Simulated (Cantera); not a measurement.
Feed: 1 mol c-C₄F₈, 0.019 mol Si, at 2423 K and 39.0 mbar.

Equilibrium computed with Cantera from the NASA thermochemical tables; the gas is ideal and each condensed phase is pure. Candidate condensed phases: C, Si, SiC; 23 gas species. The feed counts by its element totals alone. The tables' values for C₂F₄ are old estimates; treat these amounts as uncertain. Gases not in the tables: C₂F₆ and larger saturated fluorocarbons. Kinetics and transport are ignored.

Base state: CF₂ 0.482, F 0.250, CF₄ 0.233, CF₃ 0.0230, CF 0.00639, SiF₄ 0.00532, C₂F₂ 3.57e-5, C₂F₄ 2.53e-5 (mole fractions); condensed: C(graphite).

Question: What changes in the equilibrium state with this change: pressure from 39.0 mbar to 1.00 bar?

Answer: 
```csv
species,before,after
CF₄,0.233,0.764
CF₂,0.482,0.172
F,0.250,0.0295
CF₃,0.0230,0.0249
SiF₄,0.00532,0.00840
CF,0.00639,0.000754
C₂F₄,2.53e-5,8.30e-5
C₂F₂,3.57e-5,1.28e-5
"C(graphite), mol",1.34,1.83
```
